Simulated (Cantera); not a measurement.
Feed: 1 mol C₂H₄, 0.035 mol O₂, 5.5 mol N₂, equilibrated at 18.0 Pa.

These are equilibrium values from Cantera (NASA tables, ideal gas, pure condensed phases), not measurements of a reactor. Candidate condensed phases: C, C₆H₆, C₇H₈, C₈H₁₈, H₂O; 169 gas species. Ions and electrons are included (thermal ionisation). Equilibrium is a limit: real reactors are often held back by kinetics, nucleation or transport. All values below are at 5000 K.

Base state: N 0.571, H 0.247, C 0.121, N₂ 0.0535, O 0.00358, e- 0.00152, C+ 0.00150, CO 0.000741 (mole fractions); condensed: gas only.

What changes in the equilibrium state with this change: pressure from 18.0 Pa to 1 atm?


| species | before | after |
|---|---|---|
| N₂ | 0.0535 | 0.456 |
| H | 0.247 | 0.350 |
| C | 0.121 | 0.102 |
| N | 0.571 | 0.0222 |
| CN | 0.000272 | 0.0502 |
| HCN | <1e-9 | 0.00134 |
| C₃ | <1e-9 | 0.00117 |
| HNC | <1e-9 | 0.000642 |
| C₂H | <1e-9 | 0.000335 |
| CNC | <1e-9 | 0.000132 |
